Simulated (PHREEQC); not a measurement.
Part of a PHREEQC output (ion-association model, phreeqc.dat) (species under 1e-09 mol/kgw left out):

```
Initial solution 1.

-----------------------------Solution composition------------------------------

	Elements           Molality       Moles

	Cl                3.000e-04   3.000e-04
	Cu(2)             1.500e-04   1.500e-04
	S(6)              1.618e-01   1.618e-01
	Zn                1.600e-01   1.600e-01

----------------------------Description of solution----------------------------

                                       pH  =   2.929      Charge balance
                                       pe  =   4.000
    Specific Conductance (µS/cm,  25°C)  = 10223
                        Density (g/cm³)  =   1.02286
                               Volume (L)  =   1.00310
                        Activity of water  =   0.996
                 Ionic strength (mol/kgw)  =   3.147e-01
                       Mass of water (kg)  =   1.000e+00
                 Total alkalinity (eq/kg)  =  -3.600e-03
                       Temperature (°C)  =  25.00
                  Electrical balance (eq)  =   7.666e-13
 Percent error, 100*(Cat-|An|)/(Cat+|An|)  =   0.00
                               Iterations  =  13
                                  Total H  = 1.110160e+02
                                  Total O  = 5.615342e+01

----------------------------Distribution of species----------------------------

                                               Log       Log       Log    mole V
   Species          Molality    Activity  Molality  Activity     Gamma  cm³/mol

   H+              1.507e-03   1.177e-03    -2.822    -2.929    -0.108      0.00
   H2O             5.551e+01   9.963e-01     1.744    -0.002     0.000     18.07
Cl            3.000e-04
   Cl-             2.848e-04   1.943e-04    -3.545    -3.712    -0.166     18.56
   ZnCl+           1.518e-05   1.039e-05    -4.819    -4.983    -0.165    -14.74
   CuCl+           1.897e-08   1.298e-08    -7.722    -7.887    -0.165      1.33
   ZnCl2           1.966e-09   2.114e-09    -8.706    -8.675     0.031    102.03
Cu(2)         1.500e-04
   Cu+2            8.679e-05   2.483e-05    -4.062    -4.605    -0.544    -25.61
   CuSO4           6.319e-05   6.794e-05    -4.199    -4.168     0.031     13.09
   CuCl+           1.897e-08   1.298e-08    -7.722    -7.887    -0.165      1.33
S(6)          1.618e-01
   ZnSO4           5.806e-02   6.242e-02    -1.236    -1.205     0.031     21.71
   SO4-2           5.437e-02   1.340e-02    -1.265    -1.873    -0.608     16.51
   Zn(SO4)2-2      2.361e-02   6.799e-03    -1.627    -2.168    -0.541     -8.80
   HSO4-           2.093e-03   1.533e-03    -2.679    -2.814    -0.135     40.75
   CuSO4           6.319e-05   6.794e-05    -4.199    -4.168     0.031     13.09
Zn            1.600e-01
   Zn+2            7.832e-02   1.987e-02    -1.106    -1.702    -0.596    -24.35
   ZnSO4           5.806e-02   6.242e-02    -1.236    -1.205     0.031     21.71
   Zn(SO4)2-2      2.361e-02   6.799e-03    -1.627    -2.168    -0.541     -8.80
   ZnCl+           1.518e-05   1.039e-05    -4.819    -4.983    -0.165    -14.74
   ZnOH+           2.518e-08   1.845e-08    -7.599    -7.734    -0.135     (0)
   ZnCl2           1.966e-09   2.114e-09    -8.706    -8.675     0.031    102.03

------------------------------Saturation indices-------------------------------

  Phase               SI** log IAP   log K(298 K,   1 atm)

  H2(g)           -13.91    -17.01   -3.10  H2
  H2O(g)           -1.50     -0.00    1.50  H2O
  O2(g)           -55.47    -58.37   -2.89  O2
  Zn(OH)2(e)       -7.35      4.15   11.50  Zn(OH)2

**For a gas, SI = log10(fugacity). Fugacity = pressure * phi / 1 atm.
  For ideal gases, phi = 1.
```

### Question
What share of the Cu does its main species hold, and what mean charge does dissolved Cu carry?

### Answer
Cu+2 holds 58 % of the Cu; over all its species the charge per Cu is 1.16.

No solid was allowed to form. Species that the database lacks are ignored. Rows of some solids may be left out of the saturation table. The pe isn't typed and stays at its default of 4, so the indices of metals, sulfur and redox gases mean little. The printed conductance leaves out ions that have no diffusion coefficient in the database.
